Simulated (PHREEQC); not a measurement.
PHREEQC input (ion-association model, wateq4f.dat):

```
SOLUTION 1
  temp 25
  units mmol/kgw
  pH 7 charge
  Cl 14.054
  Fe(3) 4.2
  Se(6) 5.1
  Na 11.6
SOLUTION 2
  temp 25
  units mmol/kgw
  pH 7 charge
  As(5) 14
  C(4) 45
  Na 50.5
  Cl 5.5
END
SELECTED_OUTPUT 1
  -reset false
  -pH true
  -pe true
  -ionic_strength true
  -water true
  -totals As C Cl Fe Na Se As(3) As(5) C(-4) C(4)
    Fe(2) Fe(3) Se(-2) Se(4) Se(6)
  -molalities H+ H3AsO4 CO3-2 Cl- Fe+2 Na+ SeO4-2 Fe+3 FeOH+2 FeOH+
    Fe(OH)3- FeCl+2 FeCl2+ FeCl3 CO2 HCO3- NaCO3- NaHCO3 O2 Fe(OH)2+
    Fe(OH)3 Fe(OH)4- Fe(OH)2 OH- Fe2(OH)2+4 Fe3(OH)4+5 H2AsO3- HAsO3-2 AsO3-3 H4AsO3+
    H2AsO4- HAsO4-2 AsO4-3 H3AsO3 FeCl+ HSe- H2Se SeO3-2 H2SeO3 HSeO3-
    HSeO4- FeHCO3+ FeCO3
  -equilibrium_phases Fe(OH)3(a) Scorodite Halite Nahcolite Natron
PRINT
  -reset false
MIX 1
  1 1
  2 0
EQUILIBRIUM_PHASES 1
  Fe(OH)3(a) 0 0
  Scorodite 0 0
  Halite 0 0
  Nahcolite 0 0
  Natron 0 0
  O2(g) -0.68 10
END
# ... the last block is repeated for the other 10 points of share of solution B
```

Selected output (columns that matter, 11 of 11 rows; share of solution B added in front):

```
share of solution B	pH	mu	As	C	Cl	Fe	Na	Se	m_H+	m_Cl-	m_Na+	m_SeO4-2	Fe(OH)3(a)	Scorodite
0	2.6276	0.036687	0	0	0.014054	0.0042	0.0116	0.0051	0.0027213	0.013815	0.0116	0.0047951	0	0
0.1	2.9162	0.031622	0.00054766	0.0044999	0.013198	0.0027568	0.01549	0.0045899	0.0013907	0.013105	0.01549	0.0044404	0.00017083	0.00085233
0.2	3.192	0.025958	0.00094103	0.0089999	0.012343	0.00061079	0.01938	0.0040799	0.0007305	0.01233	0.01938	0.0040058	0.00089025	0.001859
0.3	4.8138	0.026885	0.0041999	0.0135	0.011488	3.2076e-06	0.02327	0.0035699	1.7479e-05	0.011488	0.023265	0.0035684	0.0029368	0
0.4	5.7922	0.03054	0.0055999	0.018	0.010632	3.3809e-07	0.02716	0.00306	1.8477e-06	0.010632	0.027111	0.0030598	0.0025197	0
0.5	6.0457	0.034296	0.0069999	0.0225	0.0097769	1.9868e-07	0.03105	0.00255	1.036e-06	0.0097769	0.030947	0.0025499	0.0020998	0
0.6	6.1877	0.038109	0.0084	0.027	0.0089216	1.4989e-07	0.03494	0.00204	7.5061e-07	0.0089216	0.034774	0.00204	0.0016799	0
0.7	6.2825	0.041962	0.0098	0.0315	0.0080662	1.2526e-07	0.03883	0.00153	6.062e-07	0.0080662	0.038591	0.00153	0.0012599	0
0.8	6.3512	0.045843	0.0112	0.036	0.0072108	1.1053e-07	0.04272	0.00102	5.1962e-07	0.0072108	0.042401	0.00102	0.00083989	0
0.9	6.4036	0.049743	0.0126	0.0405	0.0063554	1.0078e-07	0.04661	0.00051	4.6229e-07	0.0063554	0.046201	0.00050999	0.0004199	0
1	6.4451	0.053656	0.014	0.045	0.0055	0	0.0505	0	4.2174e-07	0.0055	0.049994	0	0	0
```

The database's scorodite may be far more soluble than the real mineral, and it has no iron arsenate complexes; the constant wasn't checked at its source.
